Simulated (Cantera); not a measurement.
Standard-state values (1 bar) from the NASA 1993 polynomials, evaluated with Cantera. Values are per mole of reaction as written; species without (g) are pure solids or liquids, kept so even where they would boil at 1 bar.

Problem. Between 300 and 973 K, where is each reaction favourable under standard conditions?
- 2 O3(g) + 3 Zr → 3 ZrO2

Solution. 
- 2 O3(g) + 3 Zr → 3 ZrO2: ΔG° is -3443 kJ at 300 K and -3156 kJ at 973 K; it stays negative (K > 1). ΔH° is -3559 kJ and ΔS° -414 J/K at 973 K.
